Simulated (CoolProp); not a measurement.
A single-stage vapour-compression cycle with the fluid: evaporating at 208.15 K (dew point), condensing at 252.15 K (bubble point), superheat 0 K, subcooling 5 K, compressor efficiency 0.75, no pressure losses. The same conditions are run with several fluids, on thermodynamics alone (safety and materials aside).

Model: reference Helmholtz-energy equation of state of each fluid (carbonyl sulfide: Lemmon 2006; CHF3 (R23): Penoncello 2003; chlorine: Thol 2021; ethylene: Smukala 2000; R115: Lemmon 2016; hydrogen chloride: Thol 2018), in CoolProp.

Task: Rank carbonyl sulfide, CHF3 (R23), chlorine, ethylene, R115, hydrogen chloride by cooling COP, highest first.

Result: carbonyl sulfide (3.03), R115 (3.00), chlorine (2.92), CHF3 (R23) (2.88), hydrogen chloride (2.86), ethylene (2.70)

```
fluid              pressure ratio  discharge temperature (K)  refrigerating effect (kJ/kg)  volumetric capacity (kJ/m³)
-----------------  --------------  -------------------------  ----------------------------  ---------------------------
carbonyl sulfide             6.83                      345.1                           272                          463
CHF3 (R23)                   5.47                      305.3                           172                         1860
chlorine                     8.48                      400.7                           267                          226
ethylene                     3.93                      303.3                           307                         3540
R115                         7.91                      264.1                          98.4                          241
hydrogen chloride            5.13                      365.1                           353                         2210
```
